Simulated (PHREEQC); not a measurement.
Solution (25 °C): 0.25 mmol/kgw NaH2PO4, 1.7 mmol/kgw NaF and 0.0044 mmol/kgw NaCl. It is in equilibrium with CO2 at log p = -3.4 (atm). Otherwise closed; pH follows from the charge balance.

Computed with PHREEQC (ion-association model, phreeqc.dat).

| Quantity | Result |
|---|---|
| pH | 5.58 |
| ionic strength | 0.00196 mol/kgw |
| specific conductance | 193 µS/cm |

```tsv
species	molality	activity	log γ
Na+	0.00195	0.00186	-0.021
F-	0.00169	0.00161	-0.021
H2PO4-	0.000243	0.000232	-0.021
CO2	1.35e-5	1.36e-5	0.000
HPO4-2	6.70e-6	5.52e-6	-0.084
HF	6.29e-6	6.30e-6	0.000
Cl-	4.40e-6	4.19e-6	-0.021
H+	2.73e-6	2.61e-6	-0.020
HCO3-	2.43e-6	2.31e-6	-0.021
NaF	1.72e-6	1.72e-6	0.000
H3PO4	8.89e-8	8.89e-8	0.000
```

Precipitation was switched off in this run. Complexes and solids missing from the database can't appear.
